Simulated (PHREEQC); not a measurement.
PHREEQC input (ion-association model, wateq4f.dat):

```
SOLUTION 1
  temp 25
  units mmol/kgw
  pH 7 charge
  N(5) 14.2
  Cu(2) 7.1
  Cl 1.05
  Fe(3) 0.35
  C(4) 1 CO2(g) -1
END
```

Output (species under 1e-12 mol/kgw left out):

```
Initial solution 1.

-----------------------------Solution composition------------------------------

	Elements           Molality       Moles

	C(4)              3.400e-03   3.400e-03  Equilibrium with CO2(g)
	Cl                1.050e-03   1.050e-03
	Cu(2)             7.100e-03   7.100e-03
	Fe(3)             3.500e-04   3.500e-04
	N(5)              1.420e-02   1.420e-02

----------------------------Description of solution----------------------------

                                       pH  =   3.397      Charge balance
                                       pe  =   4.000
                        Activity of water  =   1.000
                 Ionic strength (mol/kgw)  =   2.262e-02
                       Mass of water (kg)  =   1.000e+00
                 Total alkalinity (eq/kg)  =  -7.000e-04
                       Total CO2 (mol/kg)  =   3.400e-03
                       Temperature (°C)  =  25.00
                  Electrical balance (eq)  =   1.452e-17
 Percent error, 100*(Cat-|An|)/(Cat+|An|)  =   0.00
                               Iterations  =  10
                                  Total H  = 1.110133e+02
                                  Total O  = 5.555607e+01

----------------------------Distribution of species----------------------------

                                               Log       Log       Log    mole V
   Species          Molality    Activity  Molality  Activity     Gamma  cm³/mol

   H+              4.532e-04   4.010e-04    -3.344    -3.397    -0.053      0.00
   OH-             2.901e-11   2.495e-11   -10.537   -10.603    -0.065     (0)
   H2O             5.551e+01   9.995e-01     1.744    -0.000     0.000     18.07
C(4)          3.400e-03
   CO2             3.387e-03   3.405e-03    -2.470    -2.468     0.002     (0)
   CuHCO3+         8.982e-06   7.765e-06    -5.047    -5.110    -0.063     (0)
   HCO3-           4.339e-06   3.774e-06    -5.363    -5.423    -0.061     (0)
   CuCO3           9.680e-09   9.730e-09    -8.014    -8.012     0.002     (0)
Cl            1.050e-03
   Cl-             1.038e-03   8.938e-04    -2.984    -3.049    -0.065     (0)
   CuCl+           1.144e-05   9.875e-06    -4.941    -5.005    -0.064     (0)
   FeCl+2          3.479e-07   1.974e-07    -6.459    -6.705    -0.246     (0)
   CuCl2           4.715e-09   4.740e-09    -8.327    -8.324     0.002     (0)
   FeCl2+          9.117e-10   7.882e-10    -9.040    -9.103    -0.063     (0)
Cu(2)         7.100e-03
   Cu+2            7.079e-03   4.105e-03    -2.150    -2.387    -0.237     (0)
   CuCl+           1.144e-05   9.875e-06    -4.941    -5.005    -0.064     (0)
   CuHCO3+         8.982e-06   7.765e-06    -5.047    -5.110    -0.063     (0)
   CuOH+           1.186e-07   1.023e-07    -6.926    -6.990    -0.064     (0)
   CuCO3           9.680e-09   9.730e-09    -8.014    -8.012     0.002     (0)
   Cu2(OH)2+2      8.200e-09   4.581e-09    -8.086    -8.339    -0.253     (0)
   CuCl2           4.715e-09   4.740e-09    -8.327    -8.324     0.002     (0)
   Cu(OH)2         5.301e-10   5.328e-10    -9.276    -9.273     0.002     (0)
Fe(3)         3.500e-04
   FeOH+2          2.074e-04   1.177e-04    -3.683    -3.929    -0.246     (0)
   Fe(OH)2+        1.117e-04   9.715e-05    -3.952    -4.013    -0.061     (0)
   Fe+3            2.198e-05   7.314e-06    -4.658    -5.136    -0.478     (0)
   Fe2(OH)2+4      3.829e-06   3.729e-07    -5.417    -6.428    -1.012     (0)
   FeCl+2          3.479e-07   1.974e-07    -6.459    -6.705    -0.246     (0)
   Fe3(OH)4+5      2.881e-07   7.570e-09    -6.540    -8.121    -1.580     (0)
   Fe(OH)3         3.103e-08   3.119e-08    -7.508    -7.506     0.002     (0)
   FeCl2+          9.117e-10   7.882e-10    -9.040    -9.103    -0.063     (0)
N(5)          1.420e-02
   NO3-            1.420e-02   1.218e-02    -1.848    -1.915    -0.067     (0)

------------------------------Saturation indices-------------------------------

  Phase               SI** log IAP   log K(298 K,   1 atm)

  Atacamite        -4.97      2.37    7.34  Cu2(OH)3Cl
  Azurite          -8.17     -4.42    3.75  Cu3(OH)2(CO3)2
  CO2(g)           -1.00     -2.47   -1.47  CO2
  Cu(OH)2          -4.23      4.41    8.64  Cu(OH)2
  Cu2(OH)3NO3      -5.74      3.50    9.24  Cu2(OH)3NO3
  CuCO3            -5.11    -14.74   -9.63  CuCO3
  Fe(OH)2.7Cl.3     6.16      3.12   -3.04  Fe(OH)2.7Cl0.3
  Fe(OH)3(a)        0.16      5.05    4.89  Fe(OH)3
  Goethite          6.05      5.05   -1.00  FeOOH
  H2(g)           -14.79    -17.94   -3.15  H2
  H2O(g)           -1.51     -0.00    1.51  H2O
  Hematite         14.12     10.11   -4.01  Fe2O3
  Maghemite         3.72     10.11    6.39  Fe2O3
  Malachite        -5.16     -0.01    5.15  Cu2(OH)2CO3
  Melanothallite  -12.21     -8.48    3.73  CuCl2
  O2(g)           -53.60    -56.49   -2.89  O2
  Tenorite         -3.21      4.41    7.62  CuO

**For a gas, SI = log10(fugacity). Fugacity = pressure * phi / 1 atm.
  For ideal gases, phi = 1.
```

Precipitation was switched off in this run. Examples of supersaturated solids here: Fe(OH)3(a), Hematite (slow to form). Others may be too. Rows of some solids may be left out of the saturation table. The pe isn't typed and stays at its default of 4, so the indices of metals, sulfur and redox gases mean little.
